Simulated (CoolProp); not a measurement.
A single-stage vapour-compression cycle with the fluid: evaporating at 307.15 K (dew point), condensing at 340.15 K (bubble point), superheat 8 K, subcooling 0 K, compressor efficiency 0.7, no pressure losses. The same conditions are run with several fluids, on thermodynamics alone (safety and materials aside).

Model: reference Helmholtz-energy equation of state of each fluid (R152A: Outcalt 1996; R142b: Lemmon 2006; isopentane: Lemmon 2006; cis-2-butene: Lemmon 2005; n-pentane: Thol 2019; CF3OCH3 (HFE-143m): Akasaka 2012), in CoolProp.

| fluid | cooling COP | pressure ratio | discharge temperature (K) | refrigerating effect (kJ/kg) | volumetric capacity (kJ/m³) |
|---|---|---|---|---|---|
| R152A | [?] | [?] | 363.4 | 214 | 4890 |
| R142b | 5.48 | 2.34 | 355.6 | 157 | 2960 |
| isopentane | [?] | 2.64 | 345.9 | [?] | 983 |
| cis-2-butene | 5.66 | 2.43 | 356.7 | 317 | 2070 |
| n-pentane | 5.68 | 2.77 | [?] | [?] | [?] |
| CF3OCH3 (HFE-143m) | 5.03 | 2.26 | [?] | 126 | 4260 |

### Question
Some entries are withheld; supply them.

### Answer

- R152A, cooling COP: 5.29
- R152A, pressure ratio: 2.28
- isopentane, cooling COP: 5.62
- isopentane, refrigerating effect (kJ/kg): 273
- n-pentane, discharge temperature (K): 347.0
- n-pentane, refrigerating effect (kJ/kg): 293
- n-pentane, volumetric capacity (kJ/m³): 791
- CF3OCH3 (HFE-143m), discharge temperature (K): 353.4
